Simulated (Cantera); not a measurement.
## Reactions in the system B-Cl-F-O

Standard-state values (1 bar) from the NASA 1993 polynomials, evaluated with Cantera. Values are per mole of reaction as written; species without (g) are pure solids or liquids, kept so even where they would boil at 1 bar. The tables' values for BOCl are old estimates.

BF3(g) + B2O3 = B3O3F3(g)

```json
[
 {"T (K)": "1423", "ΔH° (kJ)": "6.0", "ΔS° (J/K)": "-11.8", "ΔG° (kJ)": "22.7", "log10 K": "-0.83"},
 {"T (K)": "1523", "ΔH° (kJ)": "4.8", "ΔS° (J/K)": "-12.5", "ΔG° (kJ)": "23.9", "log10 K": "-0.82"},
 {"T (K)": "1623", "ΔH° (kJ)": "3.8", "ΔS° (J/K)": "-13.2", "ΔG° (kJ)": "25.2", "log10 K": "-0.81"},
 {"T (K)": "1723", "ΔH° (kJ)": "2.8", "ΔS° (J/K)": "-13.8", "ΔG° (kJ)": "26.6", "log10 K": "-0.81"},
 {"T (K)": "1823", "ΔH° (kJ)": "1.8", "ΔS° (J/K)": "-14.3", "ΔG° (kJ)": "28.0", "log10 K": "-0.80"},
 {"T (K)": "1923", "ΔH° (kJ)": "1.0", "ΔS° (J/K)": "-14.8", "ΔG° (kJ)": "29.4", "log10 K": "-0.80"},
 {"T (K)": "2023", "ΔH° (kJ)": "0.1", "ΔS° (J/K)": "-15.2", "ΔG° (kJ)": "30.9", "log10 K": "-0.80"}
]
```

3 BOCl(g) = B2O3 + 3 Cl(g) + B

| T (K) | ΔH° (kJ) | ΔS° (J/K) | ΔG° (kJ) | log10 K |
|---|---|---|---|---|
| 1423 | 107.6 | -73.5 | 212.2 | -7.79 |
| 1523 | 111.9 | -70.6 | 219.4 | -7.53 |
| 1623 | 116.1 | -68.0 | 226.4 | -7.29 |
| 1723 | 120.2 | -65.5 | 233.0 | -7.06 |
| 1823 | 124.3 | -63.2 | 239.5 | -6.86 |
| 1923 | 128.3 | -61.0 | 245.7 | -6.67 |
| 2023 | 132.4 | -59.0 | 251.7 | -6.50 |
